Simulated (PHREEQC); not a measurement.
0.043 mol of Pyrite (FeS2) reacts with 1 kg of water holding 0.00099 mol/kgw Na2CO3 and 0.00085 mol/kgw CO2 at 25 °C by the database's rate law, with log area 0 (m² per mol), exponents 0.67, 0.5 (O2) and -0.11 (H+). Oxygen alone is held at its pressure in air (log pO2 = -0.68). CO2 from the air is kept out. No other solid was allowed to form.

Equilibrium calculation in PHREEQC: ion-association model, phreeqc.dat.

```csv
time (s),pH,dissolved Fe (mol/kgw),dissolved S (mol/kgw)
25000,9.11,1.14e-6,2.27e-6
50000,9.09,2.27e-6,4.54e-6
75000,9.08,3.40e-6,6.79e-6
100000,9.06,4.52e-6,9.04e-6
125000,9.04,5.64e-6,1.13e-5
150000,9.02,6.75e-6,1.35e-5
175000,9.00,7.85e-6,1.57e-5
200000,8.98,8.95e-6,1.79e-5
225000,8.96,1.00e-5,2.01e-5
250000,8.94,1.11e-5,2.23e-5
275000,8.92,1.22e-5,2.44e-5
300000,8.90,1.33e-5,2.66e-5
325000,8.87,1.44e-5,2.87e-5
350000,8.85,1.54e-5,3.09e-5
375000,8.83,1.65e-5,3.30e-5
400000,8.80,1.75e-5,3.51e-5
```

Along this series the solution becomes supersaturated in solids that the run did not let form, among them Goethite.
